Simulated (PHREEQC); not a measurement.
PHREEQC input (ion-association model, wateq4f.dat):

```
SOLUTION 1
  temp 89
  units mmol/kgw
  pH 7 charge
  Br 7.9
  Cs 7.9
  Li 20
  S(6) 33
  N(-3) 66
END
```

Output (species under 1e-08 mol/kgw left out):

```
Initial solution 1.

-----------------------------Solution composition------------------------------

	Elements           Molality       Moles

	Br                7.900e-03   7.900e-03
	Cs                7.900e-03   7.900e-03
	Li                2.000e-02   2.000e-02
	N(-3)             6.600e-02   6.600e-02
	S(6)              3.300e-02   3.300e-02

----------------------------Description of solution----------------------------

                                       pH  =   7.449      Charge balance
                                       pe  =   4.000
                        Activity of water  =   0.998
                 Ionic strength (mol/kgw)  =   9.572e-02
                       Mass of water (kg)  =   1.000e+00
                 Total alkalinity (eq/kg)  =   2.000e-02
                       Temperature (°C)  =  89.00
                  Electrical balance (eq)  =  -3.469e-17
 Percent error, 100*(Cat-|An|)/(Cat+|An|)  =  -0.00
                               Iterations  =   6
                                  Total H  = 1.112565e+02
                                  Total O  = 5.563823e+01

----------------------------Distribution of species----------------------------

                                               Log       Log       Log    mole V
   Species          Molality    Activity  Molality  Activity     Gamma  cm³/mol

   OH-             1.355e-05   1.000e-05    -4.868    -5.000    -0.132     (0)
   H+              4.405e-08   3.558e-08    -7.356    -7.449    -0.093      0.00
   H2O             5.551e+01   9.978e-01     1.744    -0.001     0.000     18.65
Br            7.900e-03
   Br-             7.900e-03   5.977e-03    -2.102    -2.224    -0.121     (0)
Cs            7.900e-03
   Cs+             7.900e-03   5.977e-03    -2.102    -2.224    -0.121     (0)
Li            2.000e-02
   Li+             1.922e-02   1.490e-02    -1.716    -1.827    -0.111     (0)
   LiSO4-          7.798e-04   5.938e-04    -3.108    -3.226    -0.118     (0)
N(-3)         6.600e-02
   NH4+            4.120e-02   3.117e-02    -1.385    -1.506    -0.121     (0)
   NH3             1.999e-02   1.999e-02    -1.699    -1.699     0.000     (0)
   NH4SO4-         4.816e-03   3.667e-03    -2.317    -2.436    -0.118     (0)
S(6)          3.300e-02
   SO4-2           2.740e-02   9.133e-03    -1.562    -2.039    -0.477     (0)
   NH4SO4-         4.816e-03   3.667e-03    -2.317    -2.436    -0.118     (0)
   LiSO4-          7.798e-04   5.938e-04    -3.108    -3.226    -0.118     (0)
   HSO4-           2.228e-07   1.680e-07    -6.652    -6.775    -0.123     (0)

------------------------------Saturation indices-------------------------------

  Phase               SI** log IAP   log K(362 K,   1 atm)

  H2(g)           -22.90    -26.28   -3.38  H2
  H2O(g)           -0.15     -0.00    0.15  H2O
  NH3(g)           -2.41     -1.70    0.71  NH3
  O2(g)           -19.71    -22.83   -3.11  O2

**For a gas, SI = log10(fugacity). Fugacity = pressure * phi / 1 atm.
  For ideal gases, phi = 1.
```

Precipitation was switched off in this run. Species that the database lacks are ignored. At this temperature some constants are extrapolated from 25 °C, and those without enthalpy data are left unchanged. Rows of some solids may be left out of the saturation table. The pe isn't typed and stays at its default of 4, so the indices of metals, sulfur and redox gases mean little. Solids whose constants lack an enthalpy keep their 25 °C log K in the table.
